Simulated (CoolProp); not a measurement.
A single-stage vapour-compression cycle with CHF3 (R23): evaporating at 208.15 K (dew point), condensing at 275.15 K (bubble point), superheat 2 K, subcooling 5 K, compressor efficiency 0.6, no pressure losses. Each further row changes one setting.

Computed with CoolProp (reference Helmholtz-energy equation of state, Penoncello 2003).

| case | cooling COP | pressure ratio | discharge temperature (K) | refrigerating effect (kJ/kg) | volumetric capacity (kJ/m³) |
|---|---|---|---|---|---|
| as stated | 1.24 | 10.6 | 375.2 | 138 | 1470 |
| evaporating temperature 213.15 K | 1.42 | 8.44 | 364.1 | … | 1860 |
| condensing temperature 270.15 K | … | 9.29 | 364.9 | 146 | 1560 |
| subcooling 10 K | 1.32 | 10.6 | 375.2 | 146 | 1560 |
| superheat 12 K | … | 10.6 | … | 145 | 1460 |
| compressor efficiency 0.5 | 1.04 | 10.6 | … | 138 | 1470 |

Task: Some entries are withheld; supply them.

Result: 
- evaporating temperature 213.15 K, refrigerating effect (kJ/kg): 140
- condensing temperature 270.15 K, cooling COP: 1.41
- superheat 12 K, cooling COP: 1.23
- superheat 12 K, discharge temperature (K): 390.4
- compressor efficiency 0.5, discharge temperature (K): 398.7
